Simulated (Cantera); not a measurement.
Equilibrium for metals in furnace atmospheres: Fe + NH₃ + CO

Input: 1 mol Fe, 6.7 mol NH₃, 93 mol CO, held at 15.0 Pa.

These are equilibrium values from Cantera (NASA tables, ideal gas, pure condensed phases), not measurements of a reactor. Candidate condensed phases: C, C₆H₆, C₇H₈, C₈H₁₈, Fe, Fe(CO)₅, FeO, Fe(OH)₂, Fe(OH)₃, Fe₂O₃, Fe₃O₄, H₂O; 140 gas species. Condensed phases not in the tables: cementite and carbon dissolved in iron. Kinetics and transport are ignored.

From 700 K to 900 K the condensed part is C(graphite) + Fe(α). From 1000 K to 1100 K the condensed part is Fe(α). From 1200 K to 1600 K the condensed part is Fe(γ). From 1700 K to 2000 K nothing is condensed.

```
T (K)  log p CO  log p CO₂  log p H₂  log p N₂  log p H  log p Fe  log p H₂O  log p CH₄  n C(graphite)  n Fe(α)  n Fe(γ)
-----  --------  ---------  --------  --------  -------  --------  ---------  ---------  -------------  -------  -------
700       -4.03      -4.46     -4.77     -5.23     <-15      <-15      -6.18      -8.62           20.1     1.00        0
800       -3.89      -5.78     -4.85     -5.32   -13.96      <-15      -7.36      -9.56           1.19     1.00        0
900       -3.88      -7.02     -4.85     -5.33   -12.36      <-15      -8.35     -10.20         0.0711     1.00        0
1000      -3.88      -8.01     -4.85     -5.33   -11.07    -13.83      -9.13     -10.72              0     1.00        0
1100      -3.88      -8.82     -4.85     -5.33   -10.01    -11.90      -9.78     -11.14              0    1.000        0
1200      -3.88      -9.38     -4.85     -5.33    -9.13    -10.30     -10.21     -11.61              0        0    1.000
1300      -3.88      -9.45     -4.85     -5.33    -8.38     -8.96     -10.17     -12.41              0        0    0.999
1400      -3.88      -9.50     -4.85     -5.33    -7.74     -7.81     -10.13     -13.09              0        0    0.989
1500      -3.88      -9.55     -4.85     -5.33    -7.18     -6.82     -10.11     -13.68              0        0    0.893
1600      -3.89      -9.60     -4.86     -5.33    -6.69     -5.96     -10.09     -14.21              0        0    0.216
1700      -3.89      -9.64     -4.86     -5.33    -6.26     -5.86     -10.08     -14.67              0        0        0
1800      -3.89      -9.67     -4.88     -5.33    -5.88     -5.86     -10.08     -15.09              0        0        0
1900      -3.89      -9.71     -4.90     -5.33    -5.55     -5.86     -10.10     -15.50              0        0        0
2000      -3.89      -9.74     -4.96     -5.34    -5.27     -5.86     -10.14       <-15              0        0        0
```
log p: log10 of the partial pressure in bar; n: condensed amount in mol.
